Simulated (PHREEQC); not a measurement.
Part of a PHREEQC output (ion-association model, phreeqc.dat) (species under 1e-09 mol/kgw left out):

```
Initial solution 1.

-----------------------------Solution composition------------------------------

	Elements           Molality       Moles

	F                 1.850e-02   1.850e-02
	Na                1.850e-02   1.850e-02
	P                 1.200e-01   1.200e-01

----------------------------Description of solution----------------------------

                                       pH  =   1.875      Charge balance
                                       pe  =   4.000
    Specific Conductance (µS/cm,  69°C)  = 14235
                        Density (g/cm³)  =   0.98524
                               Volume (L)  =   1.02770
                        Activity of water  =   0.997
                 Ionic strength (mol/kgw)  =   3.403e-02
                       Mass of water (kg)  =   1.000e+00
                 Total alkalinity (eq/kg)  =  -1.200e-01
                       Temperature (°C)  =  69.00
                  Electrical balance (eq)  =  -1.647e-10
 Percent error, 100*(Cat-|An|)/(Cat+|An|)  =  -0.00
                               Iterations  =  11
                                  Total H  = 1.113724e+02
                                  Total O  = 5.598622e+01

----------------------------Distribution of species----------------------------

                                               Log       Log       Log    mole V
   Species          Molality    Activity  Molality  Activity     Gamma  cm³/mol

   H+              1.553e-02   1.335e-02    -1.809    -1.875    -0.066      0.00
   H2O             5.551e+01   9.971e-01     1.744    -0.001     0.000     18.42
F             1.850e-02
   HF              1.796e-02   1.810e-02    -1.746    -1.742     0.003     13.72
   F-              4.670e-04   3.845e-04    -3.331    -3.415    -0.084     -1.92
   HF2-            3.674e-05   3.048e-05    -4.435    -4.516    -0.081     22.72
   NaF             3.384e-06   3.411e-06    -5.471    -5.467     0.003      8.29
Na            1.850e-02
   Na+             1.850e-02   1.541e-02    -1.733    -1.812    -0.079      0.11
   NaF             3.384e-06   3.411e-06    -5.471    -5.467     0.003      8.29
   NaHPO4-         5.811e-09   4.867e-09    -8.236    -8.313    -0.077     36.27
P             1.200e-01
   H3PO4           8.647e-02   8.715e-02    -1.063    -1.060     0.003     48.87
   H2PO4-          3.353e-02   2.808e-02    -1.475    -1.552    -0.077     32.10
   HPO4-2          3.335e-07   1.620e-07    -6.477    -6.791    -0.314      4.74
   NaHPO4-         5.811e-09   4.867e-09    -8.236    -8.313    -0.077     36.27

------------------------------Saturation indices-------------------------------

  Phase               SI** log IAP   log K(342 K,   1 atm)

  H2(g)           -11.93    -15.07   -3.14  H2
  H2O(g)           -0.54     -0.00    0.53  H2O
  O2(g)           -46.79    -49.88   -3.09  O2

**For a gas, SI = log10(fugacity). Fugacity = pressure * phi / 1 atm.
  For ideal gases, phi = 1.
```

**Question.** What share of the F does its main species hold, and what mean charge does dissolved F carry?

**Answer.** HF holds 97 % of the F; over all its species the charge per F is -0.03.

Precipitation was switched off in this run. At this temperature some constants are extrapolated from 25 °C, and those without enthalpy data are left unchanged. Rows of some solids may be left out of the saturation table. The pe isn't typed and stays at its default of 4, so the indices of metals, sulfur and redox gases mean little. Solids whose constants lack an enthalpy keep their 25 °C log K in the table.
